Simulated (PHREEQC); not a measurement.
0.45 mol of Pyrite (FeS2) reacts with 1 kg of water at 25 °C by the database's rate law, with log area 1.8 (m² per mol), exponents 0.67, 0.5 (O2) and -0.11 (H+). O2 is buffered at 0.21 atm. No CO2 enters from the air. Nothing may precipitate in this run.

Equilibrium calculation in PHREEQC: ion-association model, phreeqc.dat.

| time (s) | pH | dissolved Fe (mol/kgw) | dissolved S (mol/kgw) |
|---|---|---|---|
| 62500 | 3.13 | 0.000447 | 0.000894 |
| 125000 | 2.95 | 0.000848 | 0.00170 |
| 187500 | [?] | 0.00124 | 0.00247 |
| 250000 | 2.77 | 0.00161 | 0.00323 |
| 312500 | [?] | 0.00198 | 0.00397 |
| 375000 | 2.66 | 0.00235 | 0.00470 |
| 437500 | 2.62 | 0.00271 | 0.00542 |
| 500000 | 2.58 | 0.00306 | 0.00613 |
| 562500 | 2.54 | 0.00342 | 0.00683 |
| 625000 | [?] | 0.00377 | 0.00753 |
| 687500 | [?] | 0.00411 | 0.00823 |
| 750000 | [?] | 0.00446 | 0.00891 |
| 812500 | [?] | 0.00480 | 0.00960 |
| 875000 | [?] | 0.00514 | 0.0103 |
| 937500 | [?] | 0.00547 | 0.0109 |
| 1000000 | 2.37 | 0.00581 | 0.0116 |

### Question
What belongs in the gaps?

### Answer

- 187500, pH: 2.85
- 312500, pH: 2.71
- 625000, pH: 2.51
- 687500, pH: 2.48
- 750000, pH: 2.46
- 812500, pH: 2.43
- 875000, pH: 2.41
- 937500, pH: 2.39
